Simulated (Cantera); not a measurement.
An adiabatic, constant-pressure homogeneous reactor starts with 5.98 % C₂H₄, 8.55 % O₂, 85.5 % N₂, equivalence ratio 2.1, at 1323 K and 1.58 atm.

Detailed kinetics in Cantera: GRI-Mech 3.0 (53 species, 325 reactions). GRI-Mech 3.0 was tuned for natural gas; its chemistry of ethylene as a main component is partial and can be far from experiment.

Q: Predict: time of steepest temperature rise; temperature at 0.200 s; equilibrium temperature; x(O₂) at 0.200 s; x(HCO) at 0.200 s; x(H) at 0.200 s.

A: 
* **time of steepest temperature rise**: 88.0 µs
* **temperature at 0.200 s**: 2057 K
* **equilibrium temperature**: 2057 K
* **x(O₂) at 0.200 s**: 3.11e-8 (gas-phase equilibrium 3.12e-8)
* **x(HCO) at 0.200 s**: 2.53e-8 (gas-phase equilibrium 2.53e-8)
* **x(H) at 0.200 s**: 0.000510 (gas-phase equilibrium 0.000510)
